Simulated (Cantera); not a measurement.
Cantera run, input and output.

```python
import numpy as np
import cantera as ct

gas = ct.Solution("gri30.yaml")
gas.TPX = 450, 100000, {'C2H6': 1, 'O2': 2.92, 'N2': 11}
flame = ct.FreeFlame(gas, width=0.04)
flame.set_refine_criteria(ratio=3, slope=0.08, curve=0.16)
flame.transport_model = "unity-Lewis-number"
flame.solve(loglevel=0, auto=True)
z, T = flame.grid, flame.T
thick = (T[-1] - T[0]) / np.gradient(T, z).max()
show = ['C2H6', 'O2', 'NO', 'C2H', 'CH2O', 'CO2']
print(f"laminar burning velocity  {flame.velocity[0] * 100:.3f} cm/s")
print(f"burnt temperature         {T[-1]:.1f} K")
print(f"thermal thickness         {thick * 1e3:.4f} mm")
print(f"grid points               {len(z)}")
z0 = z[flame.heat_release_rate.argmax()]
print(f"{'z/mm':>9s}{'T/K':>9s}{'u/(m/s)':>9s}" + "".join(f"{s:>11s}" for s in show))
rows = []
for k in (-3, -2, -1.5, -1, -0.5, -0.25, 0, 0.25, 0.5, 1, 2, 4, 8):
    zz = z0 + k * thick
    rows.append([k * thick, np.interp(zz, z, T), np.interp(zz, z, flame.velocity),
                 *(np.interp(zz, z, flame.X[gas.species_index(s)]) for s in show)])
    print(f"{rows[-1][0] * 1e3:9.3f}{rows[-1][1]:9.1f}{rows[-1][2]:9.3f}" + "".join(f"{x:11.3e}" for x in rows[-1][3:]))
```

It prints:

```
laminar burning velocity  53.730 cm/s
burnt temperature         2282.9 K
thermal thickness         0.4206 mm
grid points               151
     z/mm      T/K  u/(m/s)       C2H6         O2         NO        C2H       CH2O        CO2
   -1.262    450.4    0.538  6.701e-02  1.957e-01  1.323e-09  2.291e-27  8.671e-07  9.076e-06
   -0.841    453.7    0.542  6.683e-02  1.953e-01  1.409e-08  5.247e-24  8.880e-06  9.295e-05
   -0.631    467.3    0.559  6.613e-02  1.938e-01  7.189e-08  6.020e-22  4.142e-05  4.336e-04
   -0.421    558.7    0.671  6.134e-02  1.838e-01  6.921e-07  6.589e-18  2.628e-04  2.756e-03
   -0.210   1013.9    1.256  3.615e-02  1.310e-01  1.048e-05  8.616e-11  1.315e-03  1.505e-02
   -0.105   1436.3    1.833  1.340e-02  8.068e-02  2.505e-05  3.884e-08  1.327e-03  2.732e-02
    0.000   1841.5    2.409  4.643e-04  3.201e-02  4.244e-05  2.717e-06  3.820e-04  4.174e-02
    0.105   1982.5    2.601  3.001e-07  1.243e-02  6.208e-05  1.021e-06  2.232e-05  5.373e-02
    0.210   2021.3    2.646  1.024e-10  8.345e-03  7.245e-05  4.172e-08  6.592e-07  6.022e-02
    0.421   2068.8    2.699  7.301e-16  6.238e-03  8.069e-05  9.256e-11  1.756e-09  6.476e-02
    0.841   2126.6    2.762  1.118e-21  4.490e-03  8.902e-05  8.414e-15  4.871e-10  6.714e-02
    1.682   2185.9    2.826  7.441e-28  2.752e-03  1.000e-04  2.318e-20  4.605e-10  6.923e-02
    3.364   2233.7    2.876  3.117e-28  1.388e-03  1.134e-04  1.008e-20  4.435e-10  7.104e-02
```

Computed with Cantera and GRI-Mech 3.0 (53 species, 325 reactions). Unity Lewis numbers drop preferential diffusion, which matters most where H2 and H carry the flame. Burning velocities carry a grid error of a few per cent, more on coarse grids.
